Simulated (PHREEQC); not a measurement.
PHREEQC input (ion-association model, phreeqc.dat):

```
SOLUTION 1
  temp 25
  units mol/kgw
  pH 7 charge
  Cl 0.23
  S(6) 0.22
  Mn(2) 0.22
END
```

Output (species under 1e-12 mol/kgw left out):

```
Initial solution 1.

-----------------------------Solution composition------------------------------

	Elements           Molality       Moles

	Cl                2.300e-01   2.300e-01
	Mn(2)             2.200e-01   2.200e-01
	S(6)              2.200e-01   2.200e-01

----------------------------Description of solution----------------------------

                                       pH  =   1.060      Charge balance
                                       pe  =   4.000
    Specific Conductance (µS/cm,  25°C)  = 53257
                        Density (g/cm³)  =   1.03004
                               Volume (L)  =   1.01123
                        Activity of water  =   0.988
                 Ionic strength (mol/kgw)  =   6.190e-01
                       Mass of water (kg)  =   1.000e+00
                 Total alkalinity (eq/kg)  =  -2.300e-01
                       Temperature (°C)  =  25.00
                  Electrical balance (eq)  =   9.009e-10
 Percent error, 100*(Cat-|An|)/(Cat+|An|)  =   0.00
                               Iterations  =  11
                                  Total H  = 1.112424e+02
                                  Total O  = 5.638622e+01

----------------------------Distribution of species----------------------------

                                               Log       Log       Log    mole V
   Species          Molality    Activity  Molality  Activity     Gamma  cm³/mol

   H+              1.150e-01   8.712e-02    -0.939    -1.060    -0.121      0.00
   H2O             5.551e+01   9.880e-01     1.744    -0.005     0.000     18.07
Cl            2.300e-01
   Cl-             2.021e-01   1.286e-01    -0.694    -0.891    -0.197     18.76
   MnCl+           2.604e-02   1.740e-02    -1.584    -1.759    -0.175     -2.80
   MnCl2           8.467e-04   9.764e-04    -3.072    -3.010     0.062     85.89
   MnCl3-          5.173e-05   3.457e-05    -4.286    -4.461    -0.175     45.62
Mn(2)         2.200e-01
   Mn+2            1.415e-01   3.322e-02    -0.849    -1.479    -0.629    -16.45
   MnSO4           5.158e-02   5.948e-02    -1.288    -1.226     0.062     22.54
   MnCl+           2.604e-02   1.740e-02    -1.584    -1.759    -0.175     -2.80
   MnCl2           8.467e-04   9.764e-04    -3.072    -3.010     0.062     85.89
   MnCl3-          5.173e-05   3.457e-05    -4.286    -4.461    -0.175     45.62
   MnOH+           1.449e-11   9.685e-12   -10.839   -11.014    -0.175     (0)
S(6)          2.200e-01
   HSO4-           1.150e-01   8.527e-02    -0.939    -1.069    -0.130     40.94
   SO4-2           5.344e-02   1.007e-02    -1.272    -1.997    -0.725     17.36
   MnSO4           5.158e-02   5.948e-02    -1.288    -1.226     0.062     22.54

------------------------------Saturation indices-------------------------------

  Phase               SI** log IAP   log K(298 K,   1 atm)

  H2(g)           -10.17    -13.27   -3.10  H2
  H2O(g)           -1.51     -0.01    1.50  H2O
  Hausmannite     -49.01     12.02   61.03  Mn3O4
  Manganite       -19.65      5.69   25.34  MnOOH
  O2(g)           -62.96    -65.85   -2.89  O2
  Pyrochroite     -14.57      0.63   15.20  Mn(OH)2
  Pyrolusite      -30.63     10.75   41.38  MnO2:H2O

**For a gas, SI = log10(fugacity). Fugacity = pressure * phi / 1 atm.
  For ideal gases, phi = 1.
```

No solid was allowed to form. Rows of some solids may be left out of the saturation table. The pe isn't typed and stays at its default of 4, so the indices of metals, sulfur and redox gases mean little. The printed conductance leaves out ions that have no diffusion coefficient in the database.
